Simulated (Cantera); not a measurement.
Reactions in the system Cr-H-N-O

Standard-state values (1 bar) from the NASA 1993 polynomials, evaluated with Cantera. Values are per mole of reaction as written; species without (g) are pure solids or liquids, kept so even where they would boil at 1 bar.

2 CrN + 3 H₂O(g) → CrO₃(g) + 2 NH₃(g) + Cr

```json
[
 {"T (K)": "948", "ΔH° (kJ)": "561.5", "ΔS° (J/K)": "5.3", "ΔG° (kJ)": "556.5", "log10 K": "-30.66"},
 {"T (K)": "1023", "ΔH° (kJ)": "561.0", "ΔS° (J/K)": "4.7", "ΔG° (kJ)": "556.2", "log10 K": "-28.40"},
 {"T (K)": "1098", "ΔH° (kJ)": "560.5", "ΔS° (J/K)": "4.3", "ΔG° (kJ)": "555.8", "log10 K": "-26.44"},
 {"T (K)": "1173", "ΔH° (kJ)": "560.2", "ΔS° (J/K)": "4.0", "ΔG° (kJ)": "555.5", "log10 K": "-24.74"},
 {"T (K)": "1248", "ΔH° (kJ)": "559.8", "ΔS° (J/K)": "3.7", "ΔG° (kJ)": "555.2", "log10 K": "-23.24"},
 {"T (K)": "1323", "ΔH° (kJ)": "559.6", "ΔS° (J/K)": "3.5", "ΔG° (kJ)": "555.0", "log10 K": "-21.91"},
 {"T (K)": "1398", "ΔH° (kJ)": "559.4", "ΔS° (J/K)": "3.4", "ΔG° (kJ)": "554.7", "log10 K": "-20.73"},
 {"T (K)": "1473", "ΔH° (kJ)": "559.3", "ΔS° (J/K)": "3.3", "ΔG° (kJ)": "554.4", "log10 K": "-19.66"},
 {"T (K)": "1548", "ΔH° (kJ)": "559.2", "ΔS° (J/K)": "3.2", "ΔG° (kJ)": "554.2", "log10 K": "-18.70"},
 {"T (K)": "1623", "ΔH° (kJ)": "559.2", "ΔS° (J/K)": "3.3", "ΔG° (kJ)": "554.0", "log10 K": "-17.83"},
 {"T (K)": "1698", "ΔH° (kJ)": "559.3", "ΔS° (J/K)": "3.3", "ΔG° (kJ)": "553.7", "log10 K": "-17.03"}
]
```
